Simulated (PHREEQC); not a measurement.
PHREEQC input (ion-association model, phreeqc.dat):

```
SOLUTION 1
  temp 20
  units mol/kgw
  pH 7 charge
  C(4) 0.00158
  Na 0.00176
  Cl 6.1e-05
  Li 6.1e-05
END
```

Output (species under 1e-12 mol/kgw left out):

```
Initial solution 1.

-----------------------------Solution composition------------------------------

	Elements           Molality       Moles

	C(4)              1.580e-03   1.580e-03
	Cl                6.100e-05   6.100e-05
	Li                6.100e-05   6.100e-05
	Na                1.760e-03   1.760e-03

----------------------------Description of solution----------------------------

                                       pH  =   9.370      Charge balance
                                       pe  =   4.000
    Specific Conductance (µS/cm,  20°C)  = 157
                        Density (g/cm³)  =   0.99831
                               Volume (L)  =   1.00183
                        Activity of water  =   1.000
                 Ionic strength (mol/kgw)  =   1.977e-03
                       Mass of water (kg)  =   1.000e+00
                 Total alkalinity (eq/kg)  =   1.760e-03
                       Total CO2 (mol/kg)  =   1.580e-03
                       Temperature (°C)  =  20.00
                  Electrical balance (eq)  =   1.307e-16
 Percent error, 100*(Cat-|An|)/(Cat+|An|)  =   0.00
                               Iterations  =   6
                                  Total H  = 1.110139e+02
                                  Total O  = 5.551097e+01

----------------------------Distribution of species----------------------------

                                               Log       Log       Log    mole V
   Species          Molality    Activity  Molality  Activity     Gamma  cm³/mol

   OH-             1.686e-05   1.605e-05    -4.773    -4.794    -0.021     -4.32
   H+              4.464e-10   4.264e-10    -9.350    -9.370    -0.020      0.00
   H2O             5.551e+01   9.999e-01     1.744    -0.000     0.000     18.05
C(4)          1.580e-03
   HCO3-           1.413e-03   1.347e-03    -2.850    -2.871    -0.021     24.29
   CO3-2           1.612e-04   1.330e-04    -3.793    -3.876    -0.083     -5.69
   NaCO3-          3.365e-06   3.204e-06    -5.473    -5.494    -0.021     -1.52
   CO2             1.383e-06   1.383e-06    -5.859    -5.859     0.000     34.19
   NaHCO3          1.303e-06   1.303e-06    -5.885    -5.885     0.000      1.80
Cl            6.100e-05
   Cl-             6.100e-05   5.808e-05    -4.215    -4.236    -0.021     17.92
Li            6.100e-05
   Li+             6.100e-05   5.816e-05    -4.215    -4.235    -0.021     -1.25
Na            1.760e-03
   Na+             1.755e-03   1.672e-03    -2.756    -2.777    -0.021     -1.74
   NaCO3-          3.365e-06   3.204e-06    -5.473    -5.494    -0.021     -1.52
   NaHCO3          1.303e-06   1.303e-06    -5.885    -5.885     0.000      1.80

------------------------------Saturation indices-------------------------------

  Phase               SI** log IAP   log K(293 K,   1 atm)

  CO2(g)           -4.45     -5.86   -1.41  CO2
  H2(g)           -26.78    -29.87   -3.09  H2
  H2O(g)           -1.63     -0.00    1.63  H2O
  Halite           -8.58     -7.01    1.57  NaCl
  O2(g)           -31.43    -34.28   -2.85  O2

**For a gas, SI = log10(fugacity). Fugacity = pressure * phi / 1 atm.
  For ideal gases, phi = 1.
```

Precipitation was switched off in this run. Complexes and solids missing from the database can't appear. Rows of some solids may be left out of the saturation table. The pe isn't typed and stays at its default of 4, so the indices of metals, sulfur and redox gases mean little.
